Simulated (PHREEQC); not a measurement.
Predominance of S at 10 °C: total S 3e-05 mol/kgw, in an inert sodium salt; pH is set by adding NaOH or an inert acid, and the ionic strength runs from 0.10 to 0.23 mol/kgw over the map. No CO2 enters from the air. The second axis is pe, inside the stability field of water, with full redox equilibrium. Only these solids could form: Mirabilite, Sulfur. The polysulfide entries of wateq4f.dat were taken out for this run. Each point names the form that holds most of the S.

Equilibrium calculation in PHREEQC: ion-association model, wateq4f.dat.

Question: Which form predominates at each of these points? (1) pH 10, pe -8.5 (Eh -0.48 V); (2) pH 6, pe -4 (Eh -0.22 V); (3) pH 1, pe 2 (Eh 0.11 V); (4) pH 12, pe -5.5 (Eh -0.31 V).

Answer: (1) HS-; (2) H2S (aq); (3) H2S (aq); (4) SO4-2.

Phases and species missing from the database can't appear, and slow reactions may keep a real system off this map. Away from 25 °C the constants follow the database's enthalpies or fits; those with neither stay at their 25 °C values.
